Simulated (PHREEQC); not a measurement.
PHREEQC input (ion-association model, wateq4f.dat):

```
SOLUTION_SPECIES
  PO4-3 + 3H+ = H3PO4  # constants of phreeqc.dat
    -log_k 21.721
    -delta_h -10.1 kJ
SOLUTION 1
  temp 85
  units mol/kgw
  pH 7 charge
  C(4) 0.0057
  K 0.4057
  P 0.2
END
```

Output (species under 1e-12 mol/kgw left out):

```
Initial solution 1.

-----------------------------Solution composition------------------------------

	Elements           Molality       Moles

	C(4)              5.700e-03   5.700e-03
	K                 4.057e-01   4.057e-01
	P                 2.000e-01   2.000e-01

----------------------------Description of solution----------------------------

                                       pH  =   8.588      Charge balance
                                       pe  =   4.000
                        Activity of water  =   0.990
                 Ionic strength (mol/kgw)  =   5.644e-01
                       Mass of water (kg)  =   1.000e+00
                 Total alkalinity (eq/kg)  =   2.057e-01
                       Total CO2 (mol/kg)  =   5.700e-03
                       Temperature (°C)  =  85.00
                  Electrical balance (eq)  =   4.924e-12
 Percent error, 100*(Cat-|An|)/(Cat+|An|)  =   0.00
                               Iterations  =   8
                                  Total H  = 1.112185e+02
                                  Total O  = 5.632350e+01

----------------------------Distribution of species----------------------------

                                               Log       Log       Log    mole V
   Species          Molality    Activity  Molality  Activity     Gamma  cm³/mol

   OH-             1.968e-04   1.160e-04    -3.706    -3.935    -0.230     (0)
   H+              3.498e-09   2.582e-09    -8.456    -8.588    -0.132      0.00
   H2O             5.551e+01   9.900e-01     1.744    -0.004     0.000     18.60
C(4)          5.700e-03
   HCO3-           5.158e-03   3.386e-03    -2.288    -2.470    -0.183     (0)
   CO3-2           5.247e-04   9.745e-05    -3.280    -4.011    -0.731     (0)
   CO2             1.764e-05   2.009e-05    -4.753    -4.697     0.056     (0)
K             4.057e-01
   K+              3.848e-01   2.313e-01    -0.415    -0.636    -0.221     (0)
   KHPO4-          2.093e-02   1.374e-02    -1.679    -1.862    -0.183     (0)
P             2.000e-01
   HPO4-2          1.769e-01   3.046e-02    -0.752    -1.516    -0.764     (0)
   KHPO4-          2.093e-02   1.374e-02    -1.679    -1.862    -0.183     (0)
   H2PO4-          1.459e-03   9.577e-04    -2.836    -3.019    -0.183     (0)
   PO4-3           7.549e-04   1.443e-05    -3.122    -4.841    -1.719     (0)
   H3PO4           5.799e-10   6.604e-10    -9.237    -9.180     0.056     (0)

------------------------------Saturation indices-------------------------------

  Phase               SI** log IAP   log K(358 K,   1 atm)

  CO2(g)           -2.78     -4.70   -1.92  CO2
  H2(g)           -25.18    -28.54   -3.37  H2
  H2O(g)           -0.22     -0.00    0.22  H2O
  O2(g)           -16.08    -19.19   -3.11  O2

**For a gas, SI = log10(fugacity). Fugacity = pressure * phi / 1 atm.
  For ideal gases, phi = 1.
```

This is a speciation only: nothing precipitates in the calculation. H3PO4, which wateq4f.dat lacks, is added to it with the constant of phreeqc.dat. At this temperature some constants are extrapolated from 25 °C, and those without enthalpy data are left unchanged. Rows of some solids may be left out of the saturation table. The pe isn't typed and stays at its default of 4, so the indices of metals, sulfur and redox gases mean little. Solids whose constants lack an enthalpy keep their 25 °C log K in the table.
